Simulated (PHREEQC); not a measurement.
Brine (model solution)

A solution holds 2.9 mol NaBr, 1.1 mol SrCl2 and 0.075 mol KBr per kg of water, at 25 °C. Closed to the air; pH follows from the charge balance.

Model: Pitzer model, pitzer.dat, run in PHREEQC.

Question: Give the saturation index SI = log(IAP/K) of Sylvite (KCl), Halite (NaCl), before anything precipitates. Which could form?

Answer: Sylvite -1.95; Halite -0.75. All of them are undersaturated.
